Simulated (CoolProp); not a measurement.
The fluid at 298.15 K and 0.702 MPa flows at 12 m/s in a round tube of 4.6 mm bore and 15 µm roughness, fully developed (64/Re and Nu = 3.66 if laminar; Colebrook and Gnielinski if turbulent). The same conditions are run with several fluids, on thermodynamics alone (safety and materials aside).

Values from CoolProp's reference Helmholtz-energy equation of state of each fluid (R407C: Lemmon 2003; methane: Setzmann 1991; CHF3 (R23): Penoncello 2003; sulfur hexafluoride: Guder 2009; C2F6 (R116): Lemmon 2006). Blends and air are pseudo-pure fits.

| fluid | Reynolds number | Darcy friction factor | pressure drop (Pa/m) | heat-transfer coefficient (W/(m² K)) | mass flow (kg/h) |
|---|---|---|---|---|---|
| R407C | 124000 | 0.0278 | 12100 | 1210 | 20.0 |
| methane | 22500 | 0.0314 | 2260 | 549 | 3.30 |
| CHF3 (R23) | 77400 | 0.0284 | ___ | 770 | 15.1 |
| sulfur hexafluoride | 162000 | 0.0276 | 19500 | 1440 | 32.4 |
| C2F6 (R116) | ___ | 0.0276 | 18300 | 1610 | ___ |

Q: Complete the blanks.

A: 
- CHF3 (R23), pressure drop (Pa/m): 9320
- C2F6 (R116), Reynolds number: 165000
- C2F6 (R116), mass flow (kg/h): 30.4

Transport values come from each fluid's own correlations; those of C2F6 (R116) are estimates that may be off by 10 % or more.
